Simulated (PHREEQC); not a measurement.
PHREEQC input (ion-association model, phreeqc.dat):

```
SOLUTION 1
  temp 25
  units mol/kgw
  pH 7 charge
  F 0.256
  N(-3) 0.077
  Si 0.017
  P 6e-05
END
```

Output (species under 1e-08 mol/kgw left out):

```
Initial solution 1.

-----------------------------Solution composition------------------------------

	Elements           Molality       Moles

	F                 2.560e-01   2.560e-01
	N(-3)             7.700e-02   7.700e-02
	P                 6.000e-05   6.000e-05
	Si                1.700e-02   1.700e-02

----------------------------Description of solution----------------------------

                                       pH  =   2.596      Charge balance
                                       pe  =   4.000
    Specific Conductance (µS/cm,  25°C)  = 7222
                        Density (g/cm³)  =   1.00030
                               Volume (L)  =   1.00654
                        Activity of water  =   0.996
                 Ionic strength (mol/kgw)  =   9.707e-02
                       Mass of water (kg)  =   1.000e+00
                 Total alkalinity (eq/kg)  =  -1.791e-01
                       Temperature (°C)  =  25.00
                  Electrical balance (eq)  =  -6.151e-14
 Percent error, 100*(Cat-|An|)/(Cat+|An|)  =  -0.00
                               Iterations  =  13
                                  Total H  = 1.114316e+02
                                  Total O  = 5.550646e+01

----------------------------Distribution of species----------------------------

                                               Log       Log       Log    mole V
   Species          Molality    Activity  Molality  Activity     Gamma  cm³/mol

   H+              3.066e-03   2.535e-03    -2.513    -2.596    -0.083      0.00
   H2O             5.551e+01   9.959e-01     1.744    -0.002     0.000     18.07
F             2.560e-01
   HF              9.565e-02   9.781e-02    -1.019    -1.010     0.010     12.50
   F-              3.369e-02   2.573e-02    -1.473    -1.590    -0.117     -1.05
   SiF6-2          1.700e-02   6.457e-03    -1.770    -2.190    -0.420     43.63
   HF2-            1.233e-02   9.656e-03    -1.909    -2.015    -0.106     22.32
N(-3)         7.700e-02
   NH4+            7.700e-02   5.754e-02    -1.114    -1.240    -0.127     18.17
   NH3             1.265e-08   1.294e-08    -7.898    -7.888     0.010     24.42
P             6.000e-05
   H2PO4-          4.657e-05   3.679e-05    -4.332    -4.434    -0.102     33.58
   H3PO4           1.343e-05   1.373e-05    -4.872    -4.862     0.010     47.41
Si            1.700e-02
   SiF6-2          1.700e-02   6.457e-03    -1.770    -2.190    -0.420     43.63

------------------------------Saturation indices-------------------------------

  Phase               SI** log IAP   log K(298 K,   1 atm)

  Chalcedony       -8.90    -12.45   -3.55  SiO2
  H2(g)           -13.24    -16.34   -3.10  H2
  H2O(g)           -1.50     -0.00    1.50  H2O
  NH3(g)           -9.68     -7.89    1.80  NH3
  O2(g)           -56.81    -59.70   -2.89  O2
  Quartz           -8.47    -12.45   -3.98  SiO2
  SiO2(a)          -9.74    -12.45   -2.71  SiO2

**For a gas, SI = log10(fugacity). Fugacity = pressure * phi / 1 atm.
  For ideal gases, phi = 1.
```

This is a speciation only: nothing precipitates in the calculation. Species that the database lacks are ignored. SiF6-2 is the database's only silicon fluoride. Rows of some solids may be left out of the saturation table. The pe isn't typed and stays at its default of 4, so the indices of metals, sulfur and redox gases mean little. The printed conductance leaves out ions that have no diffusion coefficient in the database.
